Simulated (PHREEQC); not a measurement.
PHREEQC input (ion-association model, phreeqc.dat):

```
SOLUTION 1
  temp 65
  units mol/kgw
  pH 7 charge
  S(6) 0.169
  Li 0.3
  Na 0.006
END
```

Output:

```
Initial solution 1.

-----------------------------Solution composition------------------------------

	Elements           Molality       Moles

	Li                3.000e-01   3.000e-01
	Na                6.000e-03   6.000e-03
	S(6)              1.690e-01   1.690e-01

----------------------------Description of solution----------------------------

                                       pH  =   2.484      Charge balance
                                       pe  =   4.000
    Specific Conductance (µS/cm,  65°C)  = 39266
                        Density (g/cm³)  =   0.99582
                               Volume (L)  =   1.02276
                        Activity of water  =   0.992
                 Ionic strength (mol/kgw)  =   3.938e-01
                       Mass of water (kg)  =   1.000e+00
                 Total alkalinity (eq/kg)  =  -3.200e-02
                       Temperature (°C)  =  65.00
                  Electrical balance (eq)  =  -3.939e-13
 Percent error, 100*(Cat-|An|)/(Cat+|An|)  =  -0.00
                               Iterations  =   8
                                  Total H  = 1.110444e+02
                                  Total O  = 5.618222e+01

----------------------------Distribution of species----------------------------

                                               Log       Log       Log    mole V
   Species          Molality    Activity  Molality  Activity     Gamma  cm³/mol

   H+              4.324e-03   3.283e-03    -2.364    -2.484    -0.120      0.00
   OH-             6.013e-11   3.799e-11   -10.221   -10.420    -0.199     -2.83
   H2O             5.551e+01   9.923e-01     1.744    -0.003     0.000     18.37
H(0)          9.810e-17
   H2              4.905e-17   5.371e-17   -16.309   -16.270     0.039     28.58
Li            3.000e-01
   Li+             2.718e-01   1.911e-01    -0.566    -0.719    -0.153     -1.52
   LiSO4-          2.818e-02   1.911e-02    -1.550    -1.719    -0.169     (0)
Na            6.000e-03
   Na+             5.234e-03   3.671e-03    -2.281    -2.435    -0.154      0.48
   NaSO4-          7.656e-04   5.271e-04    -3.116    -3.278    -0.162     17.27
   NaOH            1.274e-23   1.395e-23   -22.895   -22.856     0.039     (0)
O(0)          0.000e+00
   O2              0.000e+00   0.000e+00   -48.504   -48.465     0.039     32.59
S(6)          1.690e-01
   SO4-2           1.124e-01   2.291e-02    -0.949    -1.640    -0.691     19.14
   LiSO4-          2.818e-02   1.911e-02    -1.550    -1.719    -0.169     (0)
   HSO4-           2.768e-02   1.970e-02    -1.558    -1.705    -0.148     42.15
   NaSO4-          7.656e-04   5.271e-04    -3.116    -3.278    -0.162     17.27

------------------------------Saturation indices-------------------------------

  Phase               SI** log IAP   log K(338 K,   1 atm)

  H2(g)           -13.13    -16.27   -3.14  H2
  H2O(g)           -0.61     -0.00    0.61  H2O
  O2(g)           -45.39    -48.46   -3.08  O2

**For a gas, SI = log10(fugacity). Fugacity = pressure * phi / 1 atm.
  For ideal gases, phi = 1.
```

This is a speciation only: nothing precipitates in the calculation. Away from 25 °C the constants follow the database's enthalpies or fits; those with neither stay at their 25 °C values. Rows of some solids may be left out of the saturation table. The pe isn't typed and stays at its default of 4, so the indices of metals, sulfur and redox gases mean little. The printed conductance leaves out ions that have no diffusion coefficient in the database. Solids whose constants lack an enthalpy keep their 25 °C log K in the table.
